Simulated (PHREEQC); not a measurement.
Predominance of Ag at 25 °C: total Ag 1e-06 mol/kgw, C(4) 0.035, in an inert sodium salt; pH is set by adding NaOH or an inert acid, and the ionic strength runs from 0.10 to 0.29 mol/kgw over the map. No CO2 enters from the air. The second axis is pe, inside the stability field of water, with full redox equilibrium; C(-4) is shut off. Solids allowed: Ag2O, Ag2CO3, AgMetal. Others were left out.  Each point names the form that holds most of the Ag.

Computed with PHREEQC (ion-association model, wateq4f.dat).

Q: Which form predominates at each of these points? (1) pH 5, pe 6 (Eh 0.35 V); (2) pH 4, pe 9 (Eh 0.53 V); (3) pH 9, pe -2 (Eh -0.12 V); (4) pH 3, pe 11 (Eh 0.65 V).

A: (1) AgMetal (solid); (2) Ag+; (3) AgMetal (solid); (4) Ag+.

Phases and species missing from the database can't appear, and slow reactions may keep a real system off this map.
